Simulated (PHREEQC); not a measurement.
Model water analysis in mg/kgw, 85 °C, pH 3.18, pe 9.7:

```
constituent  mg/kgw
-----------  ------
Na             1280
K               725
Ca              862
Mg             85.7
Cl              990
S(6) as SO4    4610
Cu(2)          42.4
Zn             11.5
Br              135
Pb               69
Ba             2.15
```

Valence states are taken as typed.

Model: ion-association model, wateq4f.dat, run in PHREEQC.

Precipitation was switched off in this run.

### Question
Order these Ca species by the share of Ca that they hold, largest first: Ca+2, CaHSO4+, CaSO4.

### Answer
Ca+2 (56 %), CaSO4 (44 %), CaHSO4+ (0.70 %)

The pH is 3.18 and the ionic strength 0.136 mol/kgw. The solution is supersaturated, for example in Barite, Anglesite, so a real one may precipitate; this is no full list. Complexes and solids missing from the database can't appear. Away from 25 °C the constants follow the database's enthalpies or fits; those with neither stay at their 25 °C values.
